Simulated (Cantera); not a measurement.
Standard-state values (1 bar) from the NASA 1993 polynomials, evaluated with Cantera. Values are per mole of reaction as written; species without (g) are pure solids or liquids, kept so even where they would boil at 1 bar.

H₂O₂(g) + 2 Sr → 2 SrO + H₂(g)

```csv
T (K),ΔH° (kJ),ΔS° (J/K),ΔG° (kJ),log10 K,condensed phases
850,?,?,?,?,"Sr(s), SrO(s)"
1050,?,?,?,?,"Sr(l), SrO(s)"
1250,-1048.5,-91.9,-933.6,39.01,"Sr(l), SrO(s)"
1450,?,?,?,?,"Sr(l), SrO(s)"
1650,-1045.2,-89.6,-897.3,28.41,"Sr(l), SrO(s)"
1850,-1043.1,-88.4,-879.5,24.83,"Sr(l), SrO(s)"
```

Fill in the missing entries.


- 850, ΔH° (kJ): -1037.6
- 850, ΔS° (J/K): -81.6
- 850, ΔG° (kJ): -968.2
- 850, log10 K: 59.50
- 1050, ΔH° (kJ): -1049.8
- 1050, ΔS° (J/K): -93.1
- 1050, ΔG° (kJ): -952.1
- 1050, log10 K: 47.36
- 1450, ΔH° (kJ): -1047.0
- 1450, ΔS° (J/K): -90.8
- 1450, ΔG° (kJ): -915.4
- 1450, log10 K: 32.97
